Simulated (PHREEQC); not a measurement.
Part of a PHREEQC output (ion-association model, phreeqc.dat) (species under 1e-09 mol/kgw left out):

```
Initial solution 1.

-----------------------------Solution composition------------------------------

	Elements           Molality       Moles

	F                 9.500e-02   9.500e-02
	N(-3)             3.000e-02   3.000e-02

----------------------------Description of solution----------------------------

                                       pH  =   2.758      Charge balance
                                       pe  =   4.000
    Specific Conductance (µS/cm,  25°C)  = 3890
                        Density (g/cm³)  =   0.99810
                               Volume (L)  =   1.00432
                        Activity of water  =   0.998
                 Ionic strength (mol/kgw)  =   3.200e-02
                       Mass of water (kg)  =   1.000e+00
                 Total alkalinity (eq/kg)  =  -6.500e-02
                       Temperature (°C)  =  25.00
                  Electrical balance (eq)  =   1.105e-15
 Percent error, 100*(Cat-|An|)/(Cat+|An|)  =   0.00
                               Iterations  =   8
                                  Total H  = 1.111974e+02
                                  Total O  = 5.550622e+01

----------------------------Distribution of species----------------------------

                                               Log       Log       Log    mole V
   Species          Molality    Activity  Molality  Activity     Gamma  cm³/mol

   H+              2.001e-03   1.744e-03    -2.699    -2.758    -0.060      0.00
   H2O             5.551e+01   9.979e-01     1.744    -0.001     0.000     18.07
F             9.500e-02
   HF              5.724e-02   5.766e-02    -1.242    -1.239     0.003     12.50
   F-              2.624e-02   2.204e-02    -1.581    -1.657    -0.076     -1.18
   HF2-            5.763e-03   4.877e-03    -2.239    -2.312    -0.072     22.20
N(-3)         3.000e-02
   NH4+            3.000e-02   2.498e-02    -1.523    -1.602    -0.080     18.08
   NH3             8.101e-09   8.161e-09    -8.091    -8.088     0.003     24.42

------------------------------Saturation indices-------------------------------

  Phase               SI** log IAP   log K(298 K,   1 atm)

  H2(g)           -13.57    -16.67   -3.10  H2
  H2O(g)           -1.50     -0.00    1.50  H2O
  NH3(g)           -9.88     -8.09    1.80  NH3
  O2(g)           -56.16    -59.05   -2.89  O2

**For a gas, SI = log10(fugacity). Fugacity = pressure * phi / 1 atm.
  For ideal gases, phi = 1.
```

Task: What share of the F does its main species hold, and what mean charge does dissolved F carry?

Result: HF holds 60 % of the F; over all its species the charge per F is -0.34.

Precipitation was switched off in this run. Rows of some solids may be left out of the saturation table. The pe isn't typed and stays at its default of 4, so the indices of metals, sulfur and redox gases mean little. The printed conductance leaves out ions that have no diffusion coefficient in the database.
